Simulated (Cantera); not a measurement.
# Reactions in the system F-N-O-Sr

Standard-state values (1 bar) from the NASA 1993 polynomials, evaluated with Cantera. Values are per mole of reaction as written; species without (g) are pure solids or liquids, kept so even where they would boil at 1 bar.

SrO + 2 NF3(g) → N2O(g) + SrF2 + 2 F2(g)

```csv
T (K),ΔH° (kJ),ΔS° (J/K),ΔG° (kJ),log10 K,condensed phases
1575,-264.9,145.7,-494.5,16.40,"SrO(s), SrF2(s)"
1650,-261.5,147.9,-505.5,16.00,"SrO(s), SrF2(s)"
1725,-259.0,149.4,-516.7,15.64,"SrO(s), SrF2(s)"
1800,-228.6,166.8,-528.7,15.34,"SrO(s), SrF2(l)"
1875,-228.3,166.9,-541.2,15.08,"SrO(s), SrF2(l)"
1950,-228.0,167.1,-553.8,14.83,"SrO(s), SrF2(l)"
```

3 SrO → 3 Sr + O3(g)

| T (K) | ΔH° (kJ) | ΔS° (J/K) | ΔG° (kJ) | log10 K |
|---|---|---|---|---|
| 1575 | 1926.9 | 238.0 | 1552.1 | -51.47 |
| 1650 | 1926.1 | 237.5 | 1534.2 | -48.57 |
| 1725 | 1925.3 | 237.1 | 1516.4 | -45.92 |
| 1800 | 1924.6 | 236.6 | 1498.7 | -43.49 |
| 1875 | 1923.8 | 236.2 | 1480.9 | -41.26 |
| 1950 | 1923.0 | 235.8 | 1463.2 | -39.20 |
